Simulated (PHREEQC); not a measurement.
Part of a PHREEQC output (ion-association model, phreeqc.dat) (species under 1e-09 mol/kgw left out):

```
Initial solution 1.

-----------------------------Solution composition------------------------------

	Elements           Molality       Moles

	Cl                3.369e-03   3.369e-03
	Li                6.900e-05   6.900e-05
	Na                1.020e-03   1.020e-03
	S(6)              5.100e-04   5.100e-04

----------------------------Description of solution----------------------------

                                       pH  =   2.549      Charge balance
                                       pe  =   4.000
    Specific Conductance (µS/cm,  94°C)  = 3888
                        Density (g/cm³)  =   0.97621
                               Volume (L)  =   1.02457
                        Activity of water  =   1.000
                 Ionic strength (mol/kgw)  =   4.379e-03
                       Mass of water (kg)  =   1.000e+00
                 Total alkalinity (eq/kg)  =  -3.300e-03
                       Temperature (°C)  =  94.00
                           Pressure (atm)  = 300.00
                  Electrical balance (eq)  =   1.278e-11
 Percent error, 100*(Cat-|An|)/(Cat+|An|)  =   0.00
                               Iterations  =   7
                                  Total H  = 1.110157e+02
                                  Total O  = 5.550826e+01

----------------------------Distribution of species----------------------------

                                               Log       Log       Log    mole V
   Species          Molality    Activity  Molality  Activity     Gamma  cm³/mol

   H+              3.042e-03   2.826e-03    -2.517    -2.549    -0.032      0.00
   H2O             5.551e+01   9.999e-01     1.744    -0.000     0.000     18.46
Cl            3.369e-03
   Cl-             3.369e-03   3.105e-03    -2.472    -2.508    -0.035     16.95
Li            6.900e-05
   Li+             6.894e-05   6.378e-05    -4.162    -4.195    -0.034     -2.35
   LiSO4-          6.180e-08   5.709e-08    -7.209    -7.243    -0.034     (0)
Na            1.020e-03
   Na+             1.019e-03   9.402e-04    -2.992    -3.027    -0.035      1.14
   NaSO4-          1.449e-06   1.340e-06    -5.839    -5.873    -0.034      6.37
S(6)          5.100e-04
   HSO4-           2.583e-04   2.382e-04    -3.588    -3.623    -0.035     40.34
   SO4-2           2.502e-04   1.821e-04    -3.602    -3.740    -0.138     14.32
   NaSO4-          1.449e-06   1.340e-06    -5.839    -5.873    -0.034      6.37
   LiSO4-          6.180e-08   5.709e-08    -7.209    -7.243    -0.034     (0)

------------------------------Saturation indices-------------------------------

  Phase               SI** log IAP   log K(367 K, 300 atm)

  H2(g)           -13.38    -16.61   -3.23  H2
  H2O(g)           -0.02     -0.00    0.02  H2O
  Halite           -7.19     -5.53    1.65  NaCl
  O2(g)           -38.04    -41.30   -3.26  O2

**For a gas, SI = log10(fugacity). Fugacity = pressure * phi / 1 atm.
  For ideal gases, phi = 1.
```

**Question.** What share of the S does its main species hold, and what mean charge does dissolved S carry?

**Answer.** HSO4- holds 51 % of the S; over all its species the charge per S is -1.49.

Precipitation was switched off in this run. Under pressure, the constants of complexes without a molar volume in the database are unreliable. Away from 25 °C the constants follow the database's enthalpies or fits; those with neither stay at their 25 °C values. Rows of some solids may be left out of the saturation table. The pe isn't typed and stays at its default of 4, so the indices of metals, sulfur and redox gases mean little. Solids whose constants lack an enthalpy keep their 25 °C log K in the table. Solids without a molar volume get a wrong pressure term in the table.
